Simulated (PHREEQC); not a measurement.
1.9 g of hydrous ferric oxide (600 m²/g; 0.2 weak and 0.005 strong sites per Fe, Dzombak-Morel constants, diffuse double layer) in 1 kg of water with 0.01 mol/kgw of an inert sodium salt and 0.0036 mol/kgw ZnCl2, 5.3e-05 mol/kgw NaH2PO4 and 0.0016 mol/kgw MgCl2, at 25 °C; the pH is set by adding NaOH or the inert anion's acid. Oxygen is held at 0.21 atm. No CO2 enters from the air. No solid was allowed to form.

Base run: PHREEQC, ion-association model, wateq4f.dat. Each further column changes one thing. The table gives Zn sorbed (%).

```json
[
 {"pH": "3", "base": "0.0", "no electrostatic term (-no_edl)": "0.0", "background salt from 0.01 to 0.001 mol/kgw": "0.0", "oxide from 1.9 to 9.5 g/kgw": "0.0", "0.016 mol/kgw Ag2SO4 added": "0.0"},
 {"pH": "3.67", "base": "0.1", "no electrostatic term (-no_edl)": "0.1", "background salt from 0.01 to 0.001 mol/kgw": "0.1", "oxide from 1.9 to 9.5 g/kgw": "0.3", "0.016 mol/kgw Ag2SO4 added": "0.0"},
 {"pH": "5", "base": "2.9", "no electrostatic term (-no_edl)": "3.8", "background salt from 0.01 to 0.001 mol/kgw": "2.9", "oxide from 1.9 to 9.5 g/kgw": "13.9", "0.016 mol/kgw Ag2SO4 added": "2.5"},
 {"pH": "5.67", "base": "9.1", "no electrostatic term (-no_edl)": "20.7", "background salt from 0.01 to 0.001 mol/kgw": "8.9", "oxide from 1.9 to 9.5 g/kgw": "36.3", "0.016 mol/kgw Ag2SO4 added": "8.9"},
 {"pH": "6.33", "base": "31.4", "no electrostatic term (-no_edl)": "70.1", "background salt from 0.01 to 0.001 mol/kgw": "30.5", "oxide from 1.9 to 9.5 g/kgw": "81.2", "0.016 mol/kgw Ag2SO4 added": "40.2"},
 {"pH": "7.67", "base": "66.2", "no electrostatic term (-no_edl)": "98.9", "background salt from 0.01 to 0.001 mol/kgw": "64.6", "oxide from 1.9 to 9.5 g/kgw": "99.8", "0.016 mol/kgw Ag2SO4 added": "67.2"},
 {"pH": "8.33", "base": "69.3", "no electrostatic term (-no_edl)": "99.3", "background salt from 0.01 to 0.001 mol/kgw": "67.6", "oxide from 1.9 to 9.5 g/kgw": "100.0", "0.016 mol/kgw Ag2SO4 added": "63.1"},
 {"pH": "9", "base": "65.5", "no electrostatic term (-no_edl)": "97.3", "background salt from 0.01 to 0.001 mol/kgw": "64.0", "oxide from 1.9 to 9.5 g/kgw": "100.0", "0.016 mol/kgw Ag2SO4 added": "46.0"},
 {"pH": "10.33", "base": "29.0", "no electrostatic term (-no_edl)": "55.8", "background salt from 0.01 to 0.001 mol/kgw": "28.2", "oxide from 1.9 to 9.5 g/kgw": "100.0", "0.016 mol/kgw Ag2SO4 added": "3.6"},
 {"pH": "11", "base": "17.7", "no electrostatic term (-no_edl)": "13.2", "background salt from 0.01 to 0.001 mol/kgw": "17.8", "oxide from 1.9 to 9.5 g/kgw": "100.0", "0.016 mol/kgw Ag2SO4 added": "0.2"}
]
```

In at least one series the solution becomes supersaturated in solids that the run did not let form, among them Brucite, Zn(OH)2-e, Zn5(OH)8Cl2. H3PO4, which wateq4f.dat lacks, is added to it with the constant of phreeqc.dat. The database has no phosphate complexes of Zn. The oxide is taken as insoluble; below pH 4 it would dissolve. The database has no phosphate complexes of Zn, Ag.
